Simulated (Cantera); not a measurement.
An adiabatic, constant-pressure homogeneous reactor starts with CH4 : H2 : O2 : N2 = 1 : 0.11 : 2.06 : 18.9 (molar parts), at 1300 K and 10.0 bar.

Model: GRI-Mech 3.0 (53 species, 325 reactions), integrated in Cantera.

One state of this run: T (K) = 2259; x CH4 = <1e-12; x H2 = 0.00119; x O2 = 0.00170; x NO = 0.000651; x CH2O = 1.40e-11; x H2O2 = 4.87e-8. x: mole fraction; the columns are a selection and need not sum to one.

### Question
Which value of t (s) does it belong to?
(A) 0.000132
(B) 1.62e-5
(C) 0.0247
(D) 5.70e-6

### Answer
C, 0.0247
